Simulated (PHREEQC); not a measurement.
Make-up at 25 °C: 0.026 mol Na2HAsO4, 0.26 mol H2SO4 and 0.00012 mol CuSO4 per kg of water. It is in equilibrium with CO2 at log p = -3.4 (atm). Otherwise closed; pH follows from the charge balance.

The numbers come from PHREEQC with the ion-association model, wateq4f.dat.

```tsv
quantity	before	after
pH	0.72	0.76
ionic strength (mol/kgw)	0.330	0.296
HSO4- (mol/kgw)	0.224	0.241
Na+ (mol/kgw)	0.0499	0.0507
SO4-2 (mol/kgw)	0.0345	0.0177
SI of Mirabilite (Na2SO4:10H2O)	-3.90	-5.66
SI of Chalcanthite (CuSO4:5H2O)	-4.09	-4.47
```

Question: What was changed between the two runs?
A. Na2HAsO4 from 0.026 to 0.0052 mol/kgw
B. temperature from 25 to 60 °C
C. 0.032 mol/kgw NaOH added
D. CuSO4 from 0.00012 to 0.0012 mol/kgw
E. Na2HAsO4 from 0.026 to 0.013 mol/kgw

Answer: B, temperature from 25 to 60 °C

This is a speciation only: nothing precipitates in the calculation. Constants without temperature data keep their 25 °C values here. The database has no arsenate complexes of Cu.
